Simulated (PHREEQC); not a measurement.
Part of a PHREEQC output (ion-association model, wateq4f.dat) (species under 1e-09 mol/kgw left out):

```
Initial solution 1.

-----------------------------Solution composition------------------------------

	Elements           Molality       Moles

	Cl                4.600e-05   4.600e-05
	Cs                5.000e-05   5.000e-05
	F                 1.205e-02   1.205e-02

----------------------------Description of solution----------------------------

                                       pH  =   2.731      Charge balance
                                       pe  =   4.000
                        Activity of water  =   1.000
                 Ionic strength (mol/kgw)  =   2.003e-03
                       Mass of water (kg)  =   1.000e+00
                 Total alkalinity (eq/kg)  =  -1.205e-02
                       Temperature (°C)  =  61.00
                  Electrical balance (eq)  =  -5.431e-18
 Percent error, 100*(Cat-|An|)/(Cat+|An|)  =  -0.00
                               Iterations  =   8
                                  Total H  = 1.110245e+02
                                  Total O  = 5.550622e+01

----------------------------Distribution of species----------------------------

                                               Log       Log       Log    mole V
   Species          Molality    Activity  Molality  Activity     Gamma  cm³/mol

   H+              1.953e-03   1.858e-03    -2.709    -2.731    -0.022      0.00
   H2O             5.551e+01   9.998e-01     1.744    -0.000     0.000     18.33
Cl            4.600e-05
   Cl-             4.600e-05   4.360e-05    -4.337    -4.360    -0.023     (0)
Cs            5.000e-05
   Cs+             5.000e-05   4.741e-05    -4.301    -4.324    -0.023     (0)
F             1.205e-02
   HF              9.884e-03   9.888e-03    -2.005    -2.005     0.000     (0)
   F-              1.875e-03   1.778e-03    -2.727    -2.750    -0.023     (0)
   HF2-            8.153e-05   7.727e-05    -4.089    -4.112    -0.023     (0)
   H2F2            6.392e-05   6.395e-05    -4.194    -4.194     0.000     (0)

------------------------------Saturation indices-------------------------------

  Phase               SI** log IAP   log K(334 K,   1 atm)

  H2(g)           -13.46    -16.75   -3.29  H2
  H2O(g)           -0.68     -0.00    0.68  H2O
  O2(g)           -45.45    -48.51   -3.07  O2

**For a gas, SI = log10(fugacity). Fugacity = pressure * phi / 1 atm.
  For ideal gases, phi = 1.
```

Problem. What share of the F does its main species hold, and what mean charge does dissolved F carry?

Solution. HF holds 82 % of the F; over all its species the charge per F is -0.16.

This is a speciation only: nothing precipitates in the calculation. Species that the database lacks are ignored. At this temperature some constants are extrapolated from 25 °C, and those without enthalpy data are left unchanged. Rows of some solids may be left out of the saturation table. The pe isn't typed and stays at its default of 4, so the indices of metals, sulfur and redox gases mean little. Solids whose constants lack an enthalpy keep their 25 °C log K in the table.
